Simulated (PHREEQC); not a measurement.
A solution holds 0.0024 mol/kgw K2CO3 and 0.0037 mol/kgw Al(NO3)3, at 25 °C. Closed to the air; pH follows from the charge balance.

Model: ion-association model, wateq4f.dat, run in PHREEQC.

Q: Give the saturation index SI = log(IAP/K) of Boehmite (AlOOH), Al(OH)3(a) (Al(OH)3), before anything precipitates. Which could form?

A: Boehmite +4.03; Al(OH)3(a) +1.81. Supersaturated: Boehmite, Al(OH)3(a). (pH 5.36.)
